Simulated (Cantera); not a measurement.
# Transport properties of process gases

Gas mixture: 63.9 % NH3, 36.1 % CO, at 0.000118 atm, frozen composition.

Cantera's kinetic-theory transport with the Lennard-Jones parameters of GRI-Mech 3.0, ideal gas; thermal conductivity in the mixture-averaged form. Polar gases are described roughly by these parameters. The composition is frozen, though it would react at the higher temperatures.

| T (K) | ρ (kg/m³) | cp (J/kg/K) | μ (µPa s) | λ (mW/m/K) | Pr | D (cm²/s) O | D (cm²/s) H | D (cm²/s) CH3 |
|---|---|---|---|---|---|---|---|---|
| 400 | 7.57e-5 | 1682 | 17.0 | 39.3 | 0.727 | 4850 | 17300 | 3240 |
| 600 | 5.05e-5 | 1903 | 24.2 | 63.1 | 0.729 | 9890 | 36000 | 6750 |
| 800 | 3.79e-5 | 2109 | 30.8 | 88.5 | 0.733 | 16200 | 59700 | 11200 |
| 1000 | 3.03e-5 | 2291 | 36.7 | 114 | 0.738 | 23700 | 87700 | 16400 |
| 1200 | 2.52e-5 | 2443 | 42.3 | 139 | 0.742 | 32200 | 120000 | 22400 |
| 1400 | 2.16e-5 | 2571 | 47.5 | 164 | 0.745 | 41700 | 155000 | 29100 |
D: mixture-averaged diffusion coefficient of that species in the mixture.
